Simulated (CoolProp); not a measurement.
A single-stage vapour-compression cycle with R1123: evaporating at 217.15 K (dew point), condensing at 249.15 K (bubble point), superheat 0 K, subcooling 8 K, compressor efficiency 0.65, no pressure losses. Each further row changes one setting.

The numbers come from the reference Helmholtz-energy equation of state, Akasaka 2020 in CoolProp.

| case | cooling COP | pressure ratio | discharge temperature (K) | refrigerating effect (kJ/kg) | volumetric capacity (kJ/m³) |
|---|---|---|---|---|---|
| as stated | 4.06 | 3.79 | 283.8 | 190 | 1190 |
| evaporating temperature 222.15 K | … | 2.99 | 277.3 | … | 1510 |
| condensing temperature 244.15 K | 4.92 | 3.16 | 274.6 | 197 | 1230 |
| subcooling 13 K | … | 3.79 | 283.8 | 197 | 1230 |
| superheat 10 K | 4.01 | 3.79 | 294.8 | 197 | 1170 |
| compressor efficiency 0.55 | 3.43 | 3.79 | 293.5 | 190 | 1190 |

Question: Fill in the missing entries.

Answer: 
- evaporating temperature 222.15 K, cooling COP: 5.02
- evaporating temperature 222.15 K, refrigerating effect (kJ/kg): 193
- subcooling 13 K, cooling COP: 4.20
